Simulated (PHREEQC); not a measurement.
PHREEQC input (ion-association model, wateq4f.dat):

```
SOLUTION_MASTER_SPECIES
  Amm  AmmH+  0  AmmH  17.031  # ammonia with no redox link, constants of NH4+
SOLUTION_SPECIES
  AmmH+ = AmmH+
    -log_k 0
  AmmH+ = Amm + H+
    -log_k -9.252
    -delta_h 12.48 kcal
    -analytic 0.6322 -0.001225 -2835.76
    -gamma 2.5 0.0
  AmmH+ + SO4-2 = AmmHSO4-
    -log_k 1.11
    -gamma 5.0 0.0
PHASES
  Amm(g)
    Amm = Amm
    -log_k 1.770
    -delta_h -8.170 kcal
EXCHANGE_SPECIES
  AmmH+ + X- = AmmHX
    -log_k 0.6
SOLUTION 1
  temp 60
  units mol/kgw
  pH 7 charge
  S(6) 0.0152
  Cl 0.0028
  Li 0.0028
  Na 0.0024
SOLUTION 2
  temp 60
  units mol/kgw
  pH 7 charge
  Cl 0.0024
  Amm 0.0024
  As(5) 0.00032
  Na 0.25064
  F 0.5
END
SELECTED_OUTPUT 1
  -reset false
  -pH true
  -pe true
  -ionic_strength true
  -water true
  -totals Amm As Cl F Li Na S As(3) As(5) S(-2)
    S(6)
  -molalities H+ H3AsO4 Cl- F- Li+ Na+ SO4-2 NaSO4- HSO4- H2S
    HS- S-2 O2 LiSO4- OH- HF HF2- H2AsO3- HAsO3-2 AsO3-3
    H4AsO3+ H2AsO4- HAsO4-2 AsO4-3 H3AsO3 As3S4(HS)2- AsS(OH)(HS)- H2F2 NaF AmmH+
    Amm AmmHSO4-
  -equilibrium_phases Halite Mirabilite
PRINT
  -reset false
MIX 1
  1 1
  2 0
EQUILIBRIUM_PHASES 1
  Halite 0 0
  Mirabilite 0 0
  O2(g) -0.68 10
END
# ... the last block is repeated for the other 20 points of share of solution B
```

Selected output (columns that matter, 13 of 21 rows; share of solution B added in front):

```
share of solution B	pH	mu	Amm	As	Cl	F	Li	Na	S	m_H+	m_H3AsO4	m_Cl-	m_F-	m_Li+
0	1.8135	0.027588	0	0	0.0028	0	0.0028	0.0024	0.0152	0.01766	0	0.0028	0	0.0027697
0.1	2.532	0.041988	0.00024	3.2e-05	0.00276	0.05	0.00252	0.027224	0.01368	0.0034451	1.2518e-05	0.00276	0.0057603	0.0024728
0.15	2.8076	0.052916	0.00036	4.8e-05	0.00274	0.075	0.00238	0.039636	0.01292	0.0018477	1.2017e-05	0.00274	0.01412	0.0023357
0.25	3.0494	0.075241	0.0006	8e-05	0.0027	0.125	0.0021	0.06446	0.0114	0.0010781	1.2507e-05	0.0027	0.033141	0.0020679
0.35	3.1534	0.097672	0.00084	0.000112	0.00266	0.175	0.00182	0.089284	0.00988	0.00085998	1.394e-05	0.00266	0.051443	0.001798
0.4	3.1861	0.10891	0.00096	0.000128	0.00264	0.2	0.00168	0.1017	0.00912	0.00080212	1.4766e-05	0.00264	0.060185	0.0016621
0.5	3.2323	0.13141	0.0012	0.00016	0.0026	0.25	0.0014	0.12652	0.0076	0.00072839	1.6505e-05	0.0026	0.076918	0.0013885
0.6	3.2633	0.15394	0.00144	0.000192	0.00256	0.3	0.00112	0.15134	0.00608	0.00068372	1.8296e-05	0.00256	0.092773	0.0011132
0.65	3.2753	0.16521	0.00156	0.000208	0.00254	0.325	0.00098	0.16376	0.00532	0.00066749	1.92e-05	0.00254	0.10041	0.00097494
0.75	3.2947	0.18776	0.0018	0.00024	0.0025	0.375	0.0007	0.18858	0.0038	0.00064266	2.1016e-05	0.0025	0.11518	0.00069758
0.85	3.3095	0.21031	0.00204	0.000272	0.00246	0.425	0.00042	0.2134	0.00228	0.00062467	2.2836e-05	0.00246	0.12934	0.00041918
0.9	3.3157	0.22159	0.00216	0.000288	0.00244	0.45	0.00028	0.22582	0.00152	0.00061746	2.3745e-05	0.00244	0.13622	0.00027964
1	3.3262	0.24414	0.0024	0.00032	0.0024	0.5	0	0.25064	0	0.00060562	2.5565e-05	0.0024	0.1496	0
```

wateq4f.dat counts part of the HF as a dimer, H2F2, which phreeqc.dat doesn't know; its constant is uncertain. At this temperature some constants are extrapolated from 25 °C, and those without enthalpy data are left unchanged.
